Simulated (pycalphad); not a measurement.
## Phase fractions of Al-7.6Si-6.24C (at.%)

All values are pycalphad results on the COST 507 light-alloy database (1999) (1 atm), not direct measurements. These are 1990s assessments: newer ones move some temperatures and phases. Phase fractions are per mole of atoms.

| T (°C) | liquid | AL4C3 | AL8SIC7 | fcc | AL4SIC4 | diamond (Si) |
|---|---|---|---|---|---|---|
| 1577 | 0.864 | 0.136 | - | - | - | - |
| 1502 | 0.859 | 0.141 | - | - | - | - |
| 1427 | 0.857 | 0.143 | - | - | - | - |
| 1352 | 0.855 | 0.145 | - | - | - | - |
| 1277 | 0.855 | 0.145 | - | - | - | - |
| 1202 | 0.856 | 0.064 | 0.080 | - | - | - |
| 1127 | 0.857 | - | 0.143 | - | - | - |
| 1052 | 0.857 | - | 0.143 | - | - | - |
| 977 | 0.857 | - | 0.143 | - | - | - |
| 902 | 0.857 | - | 0.143 | - | - | - |
| 827 | 0.857 | - | 0.143 | - | - | - |
| 752 | 0.857 | - | 0.143 | - | - | - |
| 677 | 0.857 | - | 0.143 | - | - | - |
| 602 | 0.664 | - | - | 0.196 | 0.140 | - |
| 527 | - | - | - | 0.807 | 0.140 | 0.053 |
| 452 | - | - | - | 0.803 | 0.140 | 0.057 |
| 377 | - | - | 0.143 | 0.792 | - | 0.066 |
| 302 | - | - | 0.143 | 0.791 | - | 0.067 |
| 227 | - | - | 0.143 | 0.790 | - | 0.067 |

Database names, with the compositions (at.%) that they take in these runs: AL4C3: Al 57 C 43; AL8SIC7: Al 50 C 44 Si 6; AL4SIC4: Al 44 C 44 Si 11.
